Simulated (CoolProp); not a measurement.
Vapour-liquid equilibrium of R134a (1) + CF3OCH3 (HFE-143m) (2) at 345.1 K; x and y are mole fractions of (1).

Model: multi-fluid Helmholtz-energy mixture model, Tillner-Roth 1994 and Akasaka 2012; pair parameters Bell 2016, in CoolProp.

| x | bubble pressure (bar) | y at the bubble point | dew pressure at overall composition x (bar) | liquid density (mol/L) |
|---|---|---|---|---|
| 0.05 | 18.90 | 0.056 | 18.88 | 9.006 |
| 0.15 | 19.32 | 0.166 | 19.26 | 9.056 |
| 0.25 | 19.72 | 0.271 | ? | 9.111 |
| 0.35 | 20.10 | 0.374 | 20.01 | 9.169 |
| 0.45 | 20.45 | 0.474 | 20.37 | 9.231 |
| 0.55 | 20.79 | 0.573 | 20.71 | 9.298 |
| 0.65 | ? | ? | 21.05 | ? |
| 0.75 | 21.41 | 0.765 | 21.37 | 9.442 |
| 0.85 | 21.70 | 0.859 | 21.67 | 9.520 |
| 0.95 | 21.98 | 0.953 | 21.97 | 9.602 |

Task: What belongs in the gaps?

Result: 
- 0.25, dew pressure at overall composition x (bar): 19.64
- 0.65, bubble pressure (bar): 21.11
- 0.65, y at the bubble point: 0.669
- 0.65, liquid density (mol/L): 9.368

No azeotrope shows between x = 0.05 and 0.95.

The pair parameters rest on a limited set of measurements; away from them the model extrapolates.
